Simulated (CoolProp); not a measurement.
A single-stage vapour-compression cycle with the fluid: evaporating at 260.15 K (dew point), condensing at 311.15 K (bubble point), superheat 10 K, subcooling 5 K, compressor efficiency 0.85, no pressure losses. The same conditions are run with several fluids, on thermodynamics alone (safety and materials aside).

Model: reference Helmholtz-energy equation of state of each fluid (R507A: Lemmon 2003; R236FA: Pan 2012; hydrogen chloride: Thol 2018; propane: Lemmon 2009; isopentane: Lemmon 2006; dimethyl ether: Wu 2011), in CoolProp. Blends and air are pseudo-pure fits.

Rank R507A, R236FA, hydrogen chloride, propane, isopentane, dimethyl ether by cooling COP, highest first.

isopentane (3.71), dimethyl ether (3.66), R236FA (3.51), propane (3.48), R507A (3.21), hydrogen chloride (2.85)

```tsv
fluid	pressure ratio	discharge temperature (K)	refrigerating effect (kJ/kg)	volumetric capacity (kJ/m³)
R507A	4.40	330.2	116	2300
R236FA	6.72	318.1	117	498
hydrogen chloride	3.46	396.3	254	9020
propane	4.19	333.1	289	1910
isopentane	7.46	320.5	286	177
dimethyl ether	5.12	345.7	357	1260
```
